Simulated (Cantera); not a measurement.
Premixed flame

A freely propagating, adiabatic, planar premixed flame of C2H4 : O2 : N2 = 1 : 2.14 : 8.06 (molar parts), equivalence ratio 1.4, unburnt at 448 K and 2400 Torr; mixture-averaged transport, grid criteria slope 0.08 and curve 0.16, no radiation.

Computed with Cantera and GRI-Mech 3.0 (53 species, 325 reactions). GRI-Mech 3.0 was tuned for natural gas; its chemistry of ethylene as a main component is partial and can be far from experiment. Burning velocities carry a grid error of a few per cent, more on coarse grids.

```
z (mm)   T (K)  u (m/s)    x C2H4      x O2     x H2O      x NO    x H2O2    x C2H
-------  -----  -------  --------  --------  --------  --------  --------  -------
-0.243     448     1.27    0.0892     0.191   6.07e-6     <1e-8   3.44e-8    <1e-8
-0.162     449     1.27    0.0891     0.191   7.40e-5     <1e-8   5.28e-7    <1e-8
-0.121     451     1.28    0.0888     0.190  0.000368     <1e-8   3.04e-6    <1e-8
-0.0809    473     1.35    0.0879     0.187   0.00247   2.42e-8   2.43e-5    <1e-8
-0.0404    758     2.21    0.0763     0.163    0.0243   8.75e-7  0.000213    <1e-8
-0.0202   1186     3.53    0.0524     0.123    0.0541   3.94e-6  0.000253  4.19e-8
0         1622     4.94    0.0224    0.0758    0.0853   1.02e-5   3.30e-5  2.44e-6
0.0202    1918     5.93   0.00510    0.0411     0.107   2.21e-5   2.08e-6  1.35e-5
0.0404    2083     6.47  0.000616    0.0207     0.118   3.98e-5   6.82e-7  1.62e-5
0.0809    2190     6.78   3.16e-6   0.00566     0.123   7.55e-5   2.10e-7  2.46e-6
0.162     2232     6.87     <1e-8   0.00148     0.121  0.000106   1.25e-7  1.84e-8
0.323     2267     6.96     <1e-8  0.000799     0.122  0.000119   8.79e-8    <1e-8
0.647     2301     7.05     <1e-8  0.000418     0.124  0.000126   5.57e-8    <1e-8
```
x: mole fraction of selected species; z is measured from the peak of heat release.

* **laminar burning velocity**: 126 cm/s
* **thermal thickness**: 0.0809 mm
* **peak x(H2O2)**: 0.000275
* **peak x(C2H)**: 1.74e-5
* **grid points**: 155
